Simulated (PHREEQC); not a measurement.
PHREEQC input (ion-association model, phreeqc.dat):

```
SOLUTION 1
  temp 25
  units mol/kgw
  pH 7 charge
  F 0.073
  K 0.018
END
```

Output (species under 1e-10 mol/kgw left out):

```
Initial solution 1.

-----------------------------Solution composition------------------------------

	Elements           Molality       Moles

	F                 7.300e-02   7.300e-02
	K                 1.800e-02   1.800e-02

----------------------------Description of solution----------------------------

                                       pH  =   2.655      Charge balance
                                       pe  =   4.000
    Specific Conductance (µS/cm,  25°C)  = 2851
                        Density (g/cm³)  =   0.99836
                               Volume (L)  =   1.00380
                        Activity of water  =   0.998
                 Ionic strength (mol/kgw)  =   2.049e-02
                       Mass of water (kg)  =   1.000e+00
                 Total alkalinity (eq/kg)  =  -5.500e-02
                       Temperature (°C)  =  25.00
                  Electrical balance (eq)  =   1.860e-16
 Percent error, 100*(Cat-|An|)/(Cat+|An|)  =   0.00
                               Iterations  =   8
                                  Total H  = 1.110674e+02
                                  Total O  = 5.550622e+01

----------------------------Distribution of species----------------------------

                                               Log       Log       Log    mole V
   Species          Molality    Activity  Molality  Activity     Gamma  cm³/mol

   H+              2.490e-03   2.212e-03    -2.604    -2.655    -0.051      0.00
   H2O             5.551e+01   9.985e-01     1.744    -0.001     0.000     18.07
F             7.300e-02
   HF              4.925e-02   4.949e-02    -1.308    -1.306     0.002     12.50
   F-              1.723e-02   1.492e-02    -1.764    -1.826    -0.063     -1.21
   HF2-            3.257e-03   2.832e-03    -2.487    -2.548    -0.061     22.17
K             1.800e-02
   K+              1.800e-02   1.559e-02    -1.745    -1.807    -0.062      9.10

------------------------------Saturation indices-------------------------------

  Phase               SI** log IAP   log K(298 K,   1 atm)

  H2(g)           -13.36    -16.46   -3.10  H2
  H2O(g)           -1.50     -0.00    1.50  H2O
  O2(g)           -56.57    -59.46   -2.89  O2

**For a gas, SI = log10(fugacity). Fugacity = pressure * phi / 1 atm.
  For ideal gases, phi = 1.
```

This is a speciation only: nothing precipitates in the calculation. Rows of some solids may be left out of the saturation table. The pe isn't typed and stays at its default of 4, so the indices of metals, sulfur and redox gases mean little. The printed conductance leaves out ions that have no diffusion coefficient in the database.
